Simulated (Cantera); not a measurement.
A perfectly stirred reactor is fed with C2H6 : O2 : N2 = 0.005 : 0.039 : 1 (molar parts), equivalence ratio 0.45, at 0.990 bar; it is held at 1275 K, and followed from long to short residence time.

Detailed kinetics in Cantera: GRI-Mech 3.0 (53 species, 325 reactions). The temperature is held fixed by assumption; the heat of reaction is taken as removed at once.

### Question
What does this change do: 0.065 parts CH4 added?

### Answer
| quantity | before | after |
|---|---|---|
| x(C2H6) at τ = 2.00 s | 6.95e-7 | 0.000242 |
| x(O2) at τ = 2.00 s | 0.0206 | 0.00292 |
| x(NO) at τ = 2.00 s | 8.70e-7 | 1.76e-10 |
| x(CH4) at τ = 2.00 s | 1.98e-8 | 0.0296 |
| x(H2) at τ = 2.00 s | 3.22e-6 | 0.0310 |
| x(C2H6) at τ = 39.0 ms | 7.76e-6 | 0.00227 |
| x(O2) at τ = 39.0 ms | 0.0210 | 0.0273 |
| x(NO) at τ = 39.0 ms | 2.19e-7 | 2.31e-11 |
| x(CH4) at τ = 39.0 ms | 7.76e-7 | 0.0495 |
| x(H2) at τ = 39.0 ms | 5.39e-5 | 0.00811 |
